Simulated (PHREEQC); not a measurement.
0.042 mol of Pyrite (FeS2) reacts with 1 kg of water at 25 °C by the database's rate law, with log area 0.2 (m² per mol), exponents 0.67, 0.5 (O2) and -0.11 (H+). O2 is buffered at 0.21 atm. No CO2 enters from the air. Only these solids could form: Fe(OH)3(a).

Base run: PHREEQC, ion-association model, phreeqc.dat. Each further column changes one thing. The table gives pH.

```json
[
 {"time (s)": "2000", "base": "6.54", "surface area ten times larger": "5.66"},
 {"time (s)": "3170", "base": "6.37", "surface area ten times larger": "(withheld)"},
 {"time (s)": "7960", "base": "6.02", "surface area ten times larger": "5.12"},
 {"time (s)": "12600", "base": "5.84", "surface area ten times larger": "4.94"},
 {"time (s)": "20000", "base": "5.66", "surface area ten times larger": "4.76"},
 {"time (s)": "50200", "base": "5.30", "surface area ten times larger": "4.41"},
 {"time (s)": "79600", "base": "5.12", "surface area ten times larger": "(withheld)"},
 {"time (s)": "200000", "base": "4.76", "surface area ten times larger": "3.90"},
 {"time (s)": "317000", "base": "4.58", "surface area ten times larger": "3.75"},
 {"time (s)": "502000", "base": "4.41", "surface area ten times larger": "(withheld)"},
 {"time (s)": "1260000", "base": "4.07", "surface area ten times larger": "3.35"},
 {"time (s)": "2000000", "base": "3.90", "surface area ten times larger": "3.21"}
]
```

Q: Complete the blanks.

A: 
- 3170, surface area ten times larger: 5.48
- 79600, surface area ten times larger: 4.24
- 502000, surface area ten times larger: 3.60
